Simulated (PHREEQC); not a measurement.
PHREEQC input (ion-association model, wateq4f.dat):

```
SOLUTION_SPECIES
  PO4-3 + 3H+ = H3PO4  # constants of phreeqc.dat
    -log_k 21.721
    -delta_h -10.1 kJ
SOLUTION 1
  temp 18
  units mol/kgw
  pH 7 charge
  P 0.0028
END
```

Output (species under 1e-10 mol/kgw left out):

```
Initial solution 1.

-----------------------------Solution composition------------------------------

	Elements           Molality       Moles

	P                 2.800e-03   2.800e-03

----------------------------Description of solution----------------------------

                                       pH  =   2.677      Charge balance
                                       pe  =   4.000
                        Activity of water  =   1.000
                 Ionic strength (mol/kgw)  =   2.205e-03
                       Mass of water (kg)  =   1.000e+00
                 Total alkalinity (eq/kg)  =  -2.800e-03
                       Temperature (°C)  =  18.00
                  Electrical balance (eq)  =  -4.833e-18
 Percent error, 100*(Cat-|An|)/(Cat+|An|)  =  -0.00
                               Iterations  =   9
                                  Total H  = 1.110208e+02
                                  Total O  = 5.551742e+01

----------------------------Distribution of species----------------------------

                                               Log       Log       Log    mole V
   Species          Molality    Activity  Molality  Activity     Gamma  cm³/mol

   H+              2.205e-03   2.102e-03    -2.657    -2.677    -0.021      0.00
   H2O             5.551e+01   9.999e-01     1.744    -0.000     0.000     18.04
P             2.800e-03
   H2PO4-          2.205e-03   2.096e-03    -2.657    -2.679    -0.022     (0)
   H3PO4           5.953e-04   5.956e-04    -3.225    -3.225     0.000     (0)
   HPO4-2          7.284e-08   5.949e-08    -7.138    -7.226    -0.088     (0)

------------------------------Saturation indices-------------------------------

  Phase               SI** log IAP   log K(291 K,   1 atm)

  H2(g)           -13.35    -16.47   -3.12  H2
  H2O(g)           -1.70     -0.00    1.70  H2O
  O2(g)           -58.91    -61.75   -2.84  O2

**For a gas, SI = log10(fugacity). Fugacity = pressure * phi / 1 atm.
  For ideal gases, phi = 1.
```

Precipitation was switched off in this run. Species that the database lacks are ignored. H3PO4, which wateq4f.dat lacks, is added to it with the constant of phreeqc.dat. Rows of some solids may be left out of the saturation table. The pe isn't typed and stays at its default of 4, so the indices of metals, sulfur and redox gases mean little. Solids whose constants lack an enthalpy keep their 25 °C log K in the table.
